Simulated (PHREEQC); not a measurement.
Part of a PHREEQC output (ion-association model, phreeqc.dat) (species under 1e-09 mol/kgw left out):

```
Initial solution 1.

-----------------------------Solution composition------------------------------

	Elements           Molality       Moles

	Cl                7.400e-02   7.400e-02
	Li                5.900e-02   5.900e-02
	Mn(2)             3.410e-05   3.410e-05
	S(6)              3.410e-05   3.410e-05

----------------------------Description of solution----------------------------

                                       pH  =   1.901      Charge balance
                                       pe  =   4.000
    Specific Conductance (µS/cm,  25°C)  = 11199
                        Density (g/cm³)  =   0.99881
                               Volume (L)  =   1.00425
                        Activity of water  =   0.997
                 Ionic strength (mol/kgw)  =   7.410e-02
                       Mass of water (kg)  =   1.000e+00
                 Total alkalinity (eq/kg)  =  -1.500e-02
                       Temperature (°C)  =  25.00
                  Electrical balance (eq)  =   1.760e-12
 Percent error, 100*(Cat-|An|)/(Cat+|An|)  =   0.00
                               Iterations  =   9
                                  Total H  = 1.110274e+02
                                  Total O  = 5.550635e+01

----------------------------Distribution of species----------------------------

                                               Log       Log       Log    mole V
   Species          Molality    Activity  Molality  Activity     Gamma  cm³/mol

   H+              1.499e-02   1.255e-02    -1.824    -1.901    -0.077      0.00
   H2O             5.551e+01   9.975e-01     1.744    -0.001     0.000     18.07
Cl            7.400e-02
   Cl-             7.400e-02   5.830e-02    -1.131    -1.234    -0.104     18.30
   MnCl+           3.882e-06   3.112e-06    -5.411    -5.507    -0.096     -2.94
   MnCl2           7.786e-08   7.920e-08    -7.109    -7.101     0.007     85.89
   MnCl3-          1.586e-09   1.272e-09    -8.800    -8.896    -0.096     43.76
Li            5.900e-02
   Li+             5.900e-02   4.792e-02    -1.229    -1.320    -0.090     -1.19
   LiSO4-          2.104e-06   1.687e-06    -5.677    -5.773    -0.096     (0)
Mn(2)         3.410e-05
   Mn+2            3.012e-05   1.310e-05    -4.521    -4.883    -0.361    -18.41
   MnCl+           3.882e-06   3.112e-06    -5.411    -5.507    -0.096     -2.94
   MnCl2           7.786e-08   7.920e-08    -7.109    -7.101     0.007     85.89
   MnSO4           1.848e-08   1.879e-08    -7.733    -7.726     0.007     22.54
   MnCl3-          1.586e-09   1.272e-09    -8.800    -8.896    -0.096     43.76
S(6)          3.410e-05
   SO4-2           1.965e-05   8.065e-06    -4.707    -5.093    -0.387     15.42
   HSO4-           1.233e-05   9.844e-06    -4.909    -5.007    -0.098     40.50
   LiSO4-          2.104e-06   1.687e-06    -5.677    -5.773    -0.096     (0)
   MnSO4           1.848e-08   1.879e-08    -7.733    -7.726     0.007     22.54

------------------------------Saturation indices-------------------------------

  Phase               SI** log IAP   log K(298 K,   1 atm)

  H2(g)           -11.85    -14.95   -3.10  H2
  H2O(g)           -1.50     -0.00    1.50  H2O
  Hausmannite     -52.47      8.56   61.03  Mn3O4
  Manganite       -20.52      4.82   25.34  MnOOH
  O2(g)           -59.59    -62.48   -2.89  O2
  Pyrochroite     -16.28     -1.08   15.20  Mn(OH)2
  Pyrolusite      -30.66     10.72   41.38  MnO2:H2O

**For a gas, SI = log10(fugacity). Fugacity = pressure * phi / 1 atm.
  For ideal gases, phi = 1.
```

Problem. What share of the Mn does its main species hold, and what mean charge does dissolved Mn carry?

Solution. Mn+2 holds 88 % of the Mn; over all its species the charge per Mn is 1.88.

Precipitation was switched off in this run. Rows of some solids may be left out of the saturation table. The pe isn't typed and stays at its default of 4, so the indices of metals, sulfur and redox gases mean little.
